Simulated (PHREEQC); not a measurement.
Part of a PHREEQC output (ion-association model, wateq4f.dat) (species under 1e-09 mol/kgw left out):

```
Initial solution 1.

-----------------------------Solution composition------------------------------

	Elements           Molality       Moles

	B                 4.400e-03   4.400e-03
	C(4)              8.522e-02   8.522e-02  Equilibrium with CO2(g)
	Cl                1.300e-04   1.300e-04
	K                 1.300e-04   1.300e-04
	Na                1.300e-01   1.300e-01

----------------------------Description of solution----------------------------

                                       pH  =   9.737      Charge balance
                                       pe  =   4.000
                        Activity of water  =   0.997
                 Ionic strength (mol/kgw)  =   1.352e-01
                       Mass of water (kg)  =   1.000e+00
                 Total alkalinity (eq/kg)  =   1.300e-01
                       Total CO2 (mol/kg)  =   8.522e-02
                       Temperature (°C)  =  25.00
                  Electrical balance (eq)  =   1.307e-14
 Percent error, 100*(Cat-|An|)/(Cat+|An|)  =   0.00
                               Iterations  =   8
                                  Total H  = 1.110662e+02
                                  Total O  = 5.577514e+01

----------------------------Distribution of species----------------------------

                                               Log       Log       Log    mole V
   Species          Molality    Activity  Molality  Activity     Gamma  cm³/mol

   OH-             7.374e-05   5.443e-05    -4.132    -4.264    -0.132     (0)
   H2O             5.551e+01   9.966e-01     1.744    -0.001     0.000     18.07
B             4.400e-03
   H2BO3-          3.602e-03   2.585e-03    -2.443    -2.588    -0.144     (0)
   H3BO3           7.981e-04   8.234e-04    -3.098    -3.084     0.014     (0)
C(4)          8.522e-02
   HCO3-           4.257e-02   3.278e-02    -1.371    -1.484    -0.114     (0)
   CO3-2           2.386e-02   8.387e-03    -1.622    -2.076    -0.454     (0)
   NaCO3-          1.726e-02   1.329e-02    -1.763    -1.876    -0.114     (0)
   NaHCO3          1.520e-03   1.568e-03    -2.818    -2.805     0.014     (0)
   CO2             1.314e-05   1.355e-05    -4.881    -4.868     0.014     (0)
Cl            1.300e-04
   Cl-             1.300e-04   9.642e-05    -3.886    -4.016    -0.130     (0)
K             1.300e-04
   K+              1.300e-04   9.642e-05    -3.886    -4.016    -0.130     (0)
Na            1.300e-01
   Na+             1.112e-01   8.509e-02    -0.954    -1.070    -0.116     (0)
   NaCO3-          1.726e-02   1.329e-02    -1.763    -1.876    -0.114     (0)
   NaHCO3          1.520e-03   1.568e-03    -2.818    -2.805     0.014     (0)

------------------------------Saturation indices-------------------------------

  Phase               SI** log IAP   log K(298 K,   1 atm)

  CO2(g)           -3.40     -4.87   -1.47  CO2
  H2(g)           -27.47    -30.62   -3.15  H2
  H2O(g)           -1.51     -0.00    1.51  H2O
  Halite           -6.67     -5.09    1.58  NaCl
  Nahcolite        -2.01     -2.55   -0.55  NaHCO3
  Natron           -2.92     -4.23   -1.31  Na2CO3:10H2O
  O2(g)           -28.24    -31.14   -2.89  O2
  Thermonatrite    -4.34     -4.22    0.12  Na2CO3:H2O
  Trona            -5.98     -6.77   -0.80  NaHCO3:Na2CO3:2H2O

**For a gas, SI = log10(fugacity). Fugacity = pressure * phi / 1 atm.
  For ideal gases, phi = 1.
```

Question: What share of the B does its main species hold, and what mean charge does dissolved B carry?

Answer: H2BO3- holds 82 % of the B; over all its species the charge per B is -0.82.

This is a speciation only: nothing precipitates in the calculation. Rows of some solids may be left out of the saturation table. The pe isn't typed and stays at its default of 4, so the indices of metals, sulfur and redox gases mean little.
